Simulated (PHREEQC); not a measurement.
Dissolve 0.053 mol/kgw SrCl2, 0.063 mol/kgw Na2SO4 and 3.7e-06 mol/kgw H4SiO4 at 25 °C and 500 atm. Closed to the air; pH follows from the charge balance.

The numbers come from PHREEQC with the Pitzer model, pitzer.dat.

Problem. Give the saturation index SI = log(IAP/K) of Celestite (SrSO4), Halite (NaCl), SiO2(a) (SiO2), Thenardite (Na2SO4), Mirabilite (Na2SO4:10H2O), before anything precipitates. Which could form?

Solution. Celestite +2.35; Halite -3.83; SiO2(a) -2.84; Thenardite -4.06; Mirabilite -3.02. Supersaturated: Celestite. (pH 6.98.)

Under pressure, the constants of complexes without a molar volume in the database are unreliable.
